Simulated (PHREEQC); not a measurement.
Predominance of Al at 40 °C: total Al 1e-06 mol/kgw, in an inert sodium salt; pH is set by adding NaOH or an inert acid, and the ionic strength runs from 0.10 to 0.98 mol/kgw over the map. No CO2 enters from the air. The second axis is log10 of total S(6) in mol/kgw; Al is present as Al, under 0.21 atm of O2. Only these solids could form: Gibbsite, Basaluminite.  Each point names the form that holds most of the Al.

All values are PHREEQC results (ion-association model, wateq4f.dat), not measurements.

Question: Which form predominates at each of these points? (1) pH 9.62, log total S(6) -4.23; (2) pH 5.69, log total S(6) -2.57; (3) pH 4, log total S(6) -1.32; (4) pH 6.25, log total S(6) -2.57; (5) pH 4, log total S(6) -3.4; (6) pH 4, log total S(6) -1.73; (7) pH 4, log total S(6) -3.82.

Answer: (1) Al(OH)4-; (2) Gibbsite (solid); (3) AlSO4+; (4) Gibbsite (solid); (5) Al+3; (6) AlSO4+; (7) Al+3.

Phases and species missing from the database can't appear, and slow reactions may keep a real system off this map. At this temperature some constants are extrapolated from 25 °C, and those without enthalpy data are left unchanged.
